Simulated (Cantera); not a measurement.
Cantera with NASA thermochemical tables; ideal gases at 1 bar, condensed phases pure. Values are per mole of reaction as written; species without (g) are pure solids or liquids, kept so even where they would boil at 1 bar.

2 CrN + H₂O₂(g) ⇌ Cr₂N + 2 H(g) + NO₂(g)

```json
[
 {"T (K)": "1148", "ΔH° (kJ)": "?", "ΔS° (J/K)": "?", "ΔG° (kJ)": "?", "log10 K": "?"},
 {"T (K)": "1223", "ΔH° (kJ)": "728.6", "ΔS° (J/K)": "243.4", "ΔG° (kJ)": "430.9", "log10 K": "-18.40"},
 {"T (K)": "1298", "ΔH° (kJ)": "?", "ΔS° (J/K)": "?", "ΔG° (kJ)": "?", "log10 K": "?"},
 {"T (K)": "1373", "ΔH° (kJ)": "?", "ΔS° (J/K)": "?", "ΔG° (kJ)": "?", "log10 K": "?"},
 {"T (K)": "1448", "ΔH° (kJ)": "732.8", "ΔS° (J/K)": "246.6", "ΔG° (kJ)": "375.7", "log10 K": "-13.55"},
 {"T (K)": "1523", "ΔH° (kJ)": "734.2", "ΔS° (J/K)": "247.6", "ΔG° (kJ)": "357.2", "log10 K": "-12.25"}
]
```

Task: Fill in the missing entries.

Result: 
- 1148, ΔH° (kJ): 727.2
- 1148, ΔS° (J/K): 242.3
- 1148, ΔG° (kJ): 449.1
- 1148, log10 K: -20.43
- 1298, ΔH° (kJ): 729.9
- 1298, ΔS° (J/K): 244.5
- 1298, ΔG° (kJ): 412.6
- 1298, log10 K: -16.60
- 1373, ΔH° (kJ): 731.3
- 1373, ΔS° (J/K): 245.6
- 1373, ΔG° (kJ): 394.2
- 1373, log10 K: -15.00
